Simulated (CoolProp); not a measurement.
The fluid at 293.15 K and 0.204 MPa flows at 0.062 m/s in a round tube of 20 mm bore and 15 µm roughness, fully developed (64/Re and Nu = 3.66 if laminar; Colebrook and Gnielinski if turbulent). The same conditions are run with several fluids, on thermodynamics alone (safety and materials aside).

Values from CoolProp's reference Helmholtz-energy equation of state of each fluid (C2F6 (R116): Lemmon 2006; R404A: Lemmon 2003; R1234yf: Lemmon 2022; ethane: Bücker 2006; R134a: Tillner-Roth 1994). Blends and air are pseudo-pure fits.

```tsv
fluid	Reynolds number	Darcy friction factor	pressure drop (Pa/m)	heat-transfer coefficient (W/(m² K))	mass flow (kg/h)
C2F6 (R116)	1060	___	0.0688	2.64	0.829
R404A	___	0.0733	0.0597	2.42	0.594
R1234yf	1020	0.0627	___	2.45	0.703
ethane	344	0.186	___	3.74	0.179
R134a	___	0.0669	0.0575	2.39	___
```

Task: Complete the blanks.

Result: 
- C2F6 (R116), Darcy friction factor: 0.0606
- R404A, Reynolds number: 873
- R1234yf, pressure drop (Pa/m): 0.0604
- ethane, pressure drop (Pa/m): 0.0458
- R134a, Reynolds number: 957
- R134a, mass flow (kg/h): 0.627

Transport values come from each fluid's own correlations; those of C2F6 (R116), R1234yf, R134a are estimates that may be off by 10 % or more.
